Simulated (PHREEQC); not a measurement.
Part of a PHREEQC output (ion-association model, phreeqc.dat) (species under 1e-09 mol/kgw left out):

```
Initial solution 1.

-----------------------------Solution composition------------------------------

	Elements           Molality       Moles

	C(4)              1.500e-05   1.500e-05
	Cl                2.400e-04   2.400e-04
	Mg                1.200e-04   1.200e-04
	Na                1.500e-05   1.500e-05
	Si                2.500e-05   2.500e-05

----------------------------Description of solution----------------------------

                                       pH  =   7.749      Charge balance
                                       pe  =   4.000
    Specific Conductance (µS/cm,  20°C)  = 28
                        Density (g/cm³)  =   0.99821
                               Volume (L)  =   1.00180
                        Activity of water  =   1.000
                 Ionic strength (mol/kgw)  =   3.750e-04
                       Mass of water (kg)  =   1.000e+00
                 Total alkalinity (eq/kg)  =   1.500e-05
                       Total CO2 (mol/kg)  =   1.500e-05
                       Temperature (°C)  =  20.00
                  Electrical balance (eq)  =  -2.221e-19
 Percent error, 100*(Cat-|An|)/(Cat+|An|)  =  -0.00
                               Iterations  =   5
                                  Total H  = 1.110125e+02
                                  Total O  = 5.550636e+01

----------------------------Distribution of species----------------------------

                                               Log       Log       Log    mole V
   Species          Molality    Activity  Molality  Activity     Gamma  cm³/mol

   OH-             3.922e-07   3.837e-07    -6.406    -6.416    -0.010     -4.34
   H+              1.823e-08   1.784e-08    -7.739    -7.749    -0.009      0.00
   H2O             5.551e+01   1.000e+00     1.744    -0.000     0.000     18.05
C(4)          1.500e-05
   HCO3-           1.434e-05   1.403e-05    -4.843    -4.853    -0.009     24.27
   CO2             6.030e-07   6.031e-07    -6.220    -6.220     0.000     34.19
   CO3-2           3.613e-08   3.312e-08    -7.442    -7.480    -0.038     -5.78
   MgHCO3+         1.810e-08   1.770e-08    -7.742    -7.752    -0.010      5.31
   MgCO3           3.218e-09   3.218e-09    -8.492    -8.492     0.000    -17.08
Cl            2.400e-04
   Cl-             2.400e-04   2.348e-04    -3.620    -3.629    -0.010     17.90
Mg            1.200e-04
   Mg+2            1.200e-04   1.100e-04    -3.921    -3.959    -0.038    -21.68
   MgHCO3+         1.810e-08   1.770e-08    -7.742    -7.752    -0.010      5.31
   MgOH+           1.445e-08   1.414e-08    -7.840    -7.850    -0.009     (0)
   MgCO3           3.218e-09   3.218e-09    -8.492    -8.492     0.000    -17.08
Na            1.500e-05
   Na+             1.500e-05   1.467e-05    -4.824    -4.833    -0.010     -1.78
Si            2.500e-05
   H4SiO4          2.482e-05   2.483e-05    -4.605    -4.605     0.000     52.53
   H3SiO4-         1.752e-07   1.714e-07    -6.756    -6.766    -0.010     27.82

------------------------------Saturation indices-------------------------------

  Phase               SI** log IAP   log K(293 K,   1 atm)

  Chalcedony       -0.99     -4.61   -3.61  SiO2
  Chrysotile       -7.43     25.40   32.83  Mg3Si2O5(OH)4
  CO2(g)           -4.81     -6.22   -1.41  CO2
  H2(g)           -23.54    -26.63   -3.09  H2
  H2O(g)           -1.63     -0.00    1.63  H2O
  Halite          -10.03     -8.46    1.57  NaCl
  O2(g)           -37.92    -40.77   -2.85  O2
  Quartz           -0.55     -4.61   -4.06  SiO2
  Sepiolite        -6.63      9.26   15.89  Mg2Si3O7.5OH:3H2O
  Sepiolite(d)     -9.40      9.26   18.66  Mg2Si3O7.5OH:3H2O
  SiO2(a)          -1.85     -4.61   -2.75  SiO2
  Talc             -5.78     16.19   21.98  Mg3Si4O10(OH)2

**For a gas, SI = log10(fugacity). Fugacity = pressure * phi / 1 atm.
  For ideal gases, phi = 1.
```

Task: What share of the C does its main species hold, and what mean charge does dissolved C carry?

Result: HCO3- holds 96 % of the C; over all its species the charge per C is -0.96.

Precipitation was switched off in this run. Complexes and solids missing from the database can't appear. Rows of some solids may be left out of the saturation table. The pe isn't typed and stays at its default of 4, so the indices of metals, sulfur and redox gases mean little.
